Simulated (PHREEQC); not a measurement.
Reverse-osmosis reject: speciation

A made-up water analysis in mg/kgw, 15 °C, pH 6.81: Na 1090; K 136; Ca 339; Mg 329; Cl 2880; S(6) as SO4 720; Alkalinity as HCO3 2.74e-06; Li 0.104; Ba 2.75.

Valence states are taken as typed.

The numbers come from PHREEQC with the Pitzer model, pitzer.dat.

No solid was allowed to form.

Problem. What specific conductance, charge-balance error does the model give?

Solution. specific conductance 7600 µS/cm; charge-balance error -0.7 %.

Problem. In which forms is C present?

Solution. HCO3- 76 %, CO2 24 % of the C.

Saturation is exceeded, for instance for Barite; the values hold only as long as no solid forms. Complexes and solids missing from the database can't appear.
